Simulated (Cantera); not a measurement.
Reactions in the system I-Mg-O

Cantera with NASA thermochemical tables; ideal gases at 1 bar, condensed phases pure. Values are per mole of reaction as written; species without (g) are pure solids or liquids, kept so even where they would boil at 1 bar.

3 MgO + 3 I2 = O3(g) + 3 MgI2

| T (K) | ΔH° (kJ) | ΔS° (J/K) | ΔG° (kJ) | log10 K | condensed phases |
|---|---|---|---|---|---|
| 300 | 844.7 | 198.8 | 785.0 | -136.68 | MgO(s), I2(s), MgI2(s) |
| 425 | 792.5 | 63.9 | 765.4 | -94.07 | MgO(s), I2(l), MgI2(s) |
| 450 | 790.4 | 58.9 | 763.8 | -88.66 | MgO(s), I2(l), MgI2(s) |
| 475 | 788.2 | 54.3 | 762.4 | -83.84 | MgO(s), I2(l), MgI2(s) |
| 500 | 786.1 | 49.9 | 761.1 | -79.51 | MgO(s), I2(l), MgI2(s) |
| 525 | 784.0 | 45.8 | 759.9 | -75.61 | MgO(s), I2(l), MgI2(s) |
| 550 | 781.9 | 41.9 | 758.8 | -72.07 | MgO(s), I2(l), MgI2(s) |
| 575 | 779.8 | 38.2 | 757.8 | -68.84 | MgO(s), I2(l), MgI2(s) |
| 600 | 777.7 | 34.7 | 756.9 | -65.89 | MgO(s), I2(l), MgI2(s) |
